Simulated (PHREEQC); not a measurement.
NH3 is added in steps, without added water, to 1 kg of water holding 0.002 mol/kgw HF, 0.00018 mol/kgw NH4HF2 and 0.0014 mol/kgw (NH4)2SiF6, at 25 °C. O2 is buffered at 0.21 atm. The system is closed to CO2. Nothing may precipitate in this run.

Base run: PHREEQC, ion-association model, wateq4f.dat. Each further column changes one thing. The table gives pH.

| NH3 added (mol) | base | HF left out | NH4HF2 replaced by (NH4)2SO4 at the same molality | 0.0034 mol/kgw H2SO4 added | solids may form |
|---|---|---|---|---|---|
| 0 | 3.04 | (withheld) | 3.04 | 2.28 | 3.04 |
| 0.0028 | 3.82 | 4.07 | 3.82 | 2.50 | 3.82 |
| 0.0056 | 4.44 | 4.96 | 4.45 | (withheld) | 4.44 |
| 0.0084 | 8.03 | (withheld) | 8.14 | 3.49 | 8.03 |
| 0.0112 | 8.77 | 9.05 | 8.79 | 4.19 | 8.77 |
| 0.014 | 9.03 | 9.23 | 9.04 | 4.81 | 9.03 |
| 0.0168 | 9.19 | 9.35 | 9.20 | (withheld) | 9.19 |
| 0.0196 | 9.30 | 9.45 | 9.31 | 8.76 | 9.30 |
| 0.0224 | 9.39 | 9.53 | 9.40 | 8.95 | 9.39 |
| 0.0252 | 9.47 | 9.59 | 9.47 | (withheld) | 9.47 |
| 0.028 | 9.53 | 9.65 | 9.54 | (withheld) | 9.53 |

Q: What belongs in the gaps?

A: 
- 0, HF left out: 3.25
- 0.0056, 0.0034 mol/kgw H2SO4 added: 2.85
- 0.0084, HF left out: 8.74
- 0.0168, 0.0034 mol/kgw H2SO4 added: 8.40
- 0.0252, 0.0034 mol/kgw H2SO4 added: 9.08
- 0.028, 0.0034 mol/kgw H2SO4 added: 9.18

SiF6-2 is the database's only silicon fluoride. Solids allowed in the column 'solids may form': SiO2(a).
